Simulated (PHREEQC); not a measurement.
Dissolve 4.5 mol KOH and 0.19 mol H3BO3 per kg of water at 25 °C. Closed to the air; pH follows from the charge balance.

The numbers come from PHREEQC with the Pitzer model, pitzer.dat.

Each row changes one thing in this solution. This is a speciation only: nothing precipitates in the calculation.

```
case                                 pH  B(OH)3 (mol/kgw)  SI of Boric_acid,s (B(OH)3)  SI of K2B4O7:4H2O (K2B4O7:4H2O)
--------------------------------  -----  ----------------  ---------------------------  -------------------------------
as made                           15.15           9.05e-7                        -6.56                            -8.74
diluted 5-fold with water             ?           7.55e-7                        -6.20                           -11.55
H3BO3 from 0.19 to 0.095 mol/kgw  15.16           4.43e-7                            ?                            -9.94
0.51 mol/kgw Na2SO4 added             ?           9.47e-7                            ?                            -9.06
H3BO3 from 0.19 to 0.38 mol/kgw   15.13           1.89e-6                        -6.24                            -7.54
```

Task: What belongs in the gaps?

Result: 
- diluted 5-fold with water, pH: 13.86
- H3BO3 from 0.19 to 0.095 mol/kgw, SI of Boric_acid,s (B(OH)3): -6.87
- 0.51 mol/kgw Na2SO4 added, pH: 15.14
- 0.51 mol/kgw Na2SO4 added, SI of Boric_acid,s (B(OH)3): -6.61

Some of these states are supersaturated (in Arcanite, Glaserite, for instance). In brines, pH and single-ion activities rest on the MacInnes convention.
